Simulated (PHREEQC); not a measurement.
PHREEQC input (ion-association model, wateq4f.dat):

```
SOLUTION 1
  temp 75
  units mol/kgw
  pH 7 charge
  Cl 0.0026
  Pb 0.0013
  N(5) 0.38034
  K 0.00034
  Cu(2) 0.19
END
```

Output:

```
Initial solution 1.

-----------------------------Solution composition------------------------------

	Elements           Molality       Moles

	Cl                2.600e-03   2.600e-03
	Cu(2)             1.900e-01   1.900e-01
	K                 3.400e-04   3.400e-04
	N(5)              3.803e-01   3.803e-01
	Pb                1.300e-03   1.300e-03

----------------------------Description of solution----------------------------

                                       pH  =   3.520      Charge balance
                                       pe  =   4.000
                        Activity of water  =   0.990
                 Ionic strength (mol/kgw)  =   5.702e-01
                       Mass of water (kg)  =   1.000e+00
                 Total alkalinity (eq/kg)  =  -1.905e-16
                       Temperature (°C)  =  75.00
                  Electrical balance (eq)  =  -5.931e-16
 Percent error, 100*(Cat-|An|)/(Cat+|An|)  =  -0.00
                               Iterations  =   8
                                  Total H  = 1.110132e+02
                                  Total O  = 5.664764e+01

----------------------------Distribution of species----------------------------

                                               Log       Log       Log    mole V
   Species          Molality    Activity  Molality  Activity     Gamma  cm³/mol

   H+              4.066e-04   3.018e-04    -3.391    -3.520    -0.129      0.00
   OH-             1.076e-09   6.403e-10    -8.968    -9.194    -0.225     (0)
   H2O             5.551e+01   9.903e-01     1.744    -0.004     0.000     18.48
Cl            2.600e-03
   Cl-             1.385e-03   8.405e-04    -2.859    -3.075    -0.217     (0)
   CuCl+           1.194e-03   7.340e-04    -2.923    -3.134    -0.211     (0)
   PbCl+           2.074e-05   1.481e-05    -4.683    -4.829    -0.146     (0)
   CuCl2           4.616e-07   5.264e-07    -6.336    -6.279     0.057     (0)
   PbCl2           7.774e-09   8.865e-09    -8.109    -8.052     0.057     (0)
   PbCl3-          1.080e-11   7.708e-12   -10.967   -11.113    -0.146     (0)
   CuCl3-          5.451e-12   3.352e-12   -11.264   -11.475    -0.211     (0)
   PbCl4-2         1.659e-14   4.312e-15   -13.780   -14.365    -0.585     (0)
   CuCl4-2         2.140e-16   3.805e-17   -15.670   -16.420    -0.750     (0)
Cu(2)         1.900e-01
   Cu+2            1.884e-01   3.986e-02    -0.725    -1.399    -0.674     (0)
   CuCl+           1.194e-03   7.340e-04    -2.923    -3.134    -0.211     (0)
   Cu2(OH)2+2      2.022e-04   5.256e-05    -3.694    -4.279    -0.585     (0)
   CuOH+           2.127e-06   1.308e-06    -5.672    -5.883    -0.211     (0)
   CuCl2           4.616e-07   5.264e-07    -6.336    -6.279     0.057     (0)
   Cu(OH)2         7.864e-09   8.967e-09    -8.104    -8.047     0.057     (0)
   CuCl3-          5.451e-12   3.352e-12   -11.264   -11.475    -0.211     (0)
   CuCl4-2         2.140e-16   3.805e-17   -15.670   -16.420    -0.750     (0)
   Cu(OH)3-        2.483e-18   1.773e-18   -17.605   -17.751    -0.146     (0)
   Cu(OH)4-2       4.467e-27   1.161e-27   -26.350   -26.935    -0.585     (0)
H(0)          7.383e-19
   H2              3.692e-19   4.210e-19   -18.433   -18.376     0.057     (0)
K             3.400e-04
   K+              3.400e-04   2.064e-04    -3.469    -3.685    -0.217     (0)
N(5)          3.803e-01
   NO3-            3.796e-01   2.176e-01    -0.421    -0.662    -0.242     (0)
   PbNO3+          6.902e-04   4.928e-04    -3.161    -3.307    -0.146     (0)
O(0)          0.000e+00
   O2              0.000e+00   0.000e+00   -41.875   -41.818     0.057     (0)
Pb            1.300e-03
   PbNO3+          6.902e-04   4.928e-04    -3.161    -3.307    -0.146     (0)
   Pb+2            5.891e-04   1.531e-04    -3.230    -3.815    -0.585     (0)
   PbCl+           2.074e-05   1.481e-05    -4.683    -4.829    -0.146     (0)
   PbOH+           1.372e-08   9.794e-09    -7.863    -8.009    -0.146     (0)
   PbCl2           7.774e-09   8.865e-09    -8.109    -8.052     0.057     (0)
   Pb2OH+3         6.961e-10   3.356e-11    -9.157   -10.474    -1.317     (0)
   PbCl3-          1.080e-11   7.708e-12   -10.967   -11.113    -0.146     (0)
   PbCl4-2         1.659e-14   4.312e-15   -13.780   -14.365    -0.585     (0)
   Pb(OH)2         1.096e-14   1.250e-14   -13.960   -13.903     0.057     (0)
   Pb3(OH)4+2      1.300e-18   3.377e-19   -17.886   -18.471    -0.585     (0)
   Pb(OH)3-        6.597e-22   4.710e-22   -21.181   -21.327    -0.146     (0)
   Pb(OH)4-2       1.362e-29   3.541e-30   -28.866   -29.451    -0.585     (0)

------------------------------Saturation indices-------------------------------

  Phase               SI** log IAP   log K(348 K,   1 atm)

  Atacamite        -0.70      4.67    5.37  Cu2(OH)3Cl
  Cotunnite        -5.79     -9.97   -4.18  PbCl2
  Cu(OH)2          -1.40      5.63    7.03  Cu(OH)2
  Cu2(OH)3NO3      -0.33      7.09    7.41  Cu2(OH)3NO3
  H2(g)           -15.04    -18.38   -3.34  H2
  H2O(g)           -0.41     -0.00    0.40  H2O
  Litharge         -7.77      3.22   11.00  PbO
  Massicot         -7.92      3.22   11.14  PbO
  Melanothallite   -9.98     -7.55    2.43  CuCl2
  Minium          -38.17     24.70   62.87  Pb3O4
  O2(g)           -38.72    -41.82   -3.10  O2
  Pb(OH)2          -3.46      3.22    6.68  Pb(OH)2
  Pb2O(OH)2       -19.76      6.44   26.20  PbO:Pb(OH)2
  Pb2O3           -39.56     21.48   61.04  Pb2O3
  PbMetal         -16.13    -11.82    4.31  Pb
  PbO:0.3H2O       -9.76      3.22   12.98  PbO:0.33H2O
  Plattnerite     -23.60     18.26   41.85  PbO2
  Tenorite         -0.38      5.64    6.02  CuO

**For a gas, SI = log10(fugacity). Fugacity = pressure * phi / 1 atm.
  For ideal gases, phi = 1.
```

This is a speciation only: nothing precipitates in the calculation. Away from 25 °C the constants follow the database's enthalpies or fits; those with neither stay at their 25 °C values. Rows of some solids may be left out of the saturation table. The pe isn't typed and stays at its default of 4, so the indices of metals, sulfur and redox gases mean little. Solids whose constants lack an enthalpy keep their 25 °C log K in the table.
